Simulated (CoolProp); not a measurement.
A simple Rankine cycle with 1-butene: condensing at 302.15 K, boiler at 1.7 MPa, turbine inlet 375.6 K, turbine efficiency 0.65, pump efficiency 0.6, no recuperator. Each further row changes one setting.

Model: reference Helmholtz-energy equation of state, Lemmon 2005, in CoolProp. It is a short technical equation, of lower accuracy than the large ones.

| case | thermal efficiency (%) | net work (kJ/kg) | heat in (kJ/kg) | turbine exit temperature (K) | volume ratio over the turbine |
|---|---|---|---|---|---|
| as stated | 9.4 | 41.1 | 439 | 326.7 | 5.62 |
| turbine inlet 395.6 K | 9.5 | 46.0 | 486 | 350.3 | 5.39 |
| condensing temperature 294.15 K | 10.4 | 47.7 | 458 | 321.2 | 7.14 |
| boiler pressure 1.19 MPa | 7.8 | 35.7 | 460 | 341.6 | 3.66 |
| turbine efficiency 0.55 | 7.8 | 34.2 | 439 | 330.7 | 5.71 |
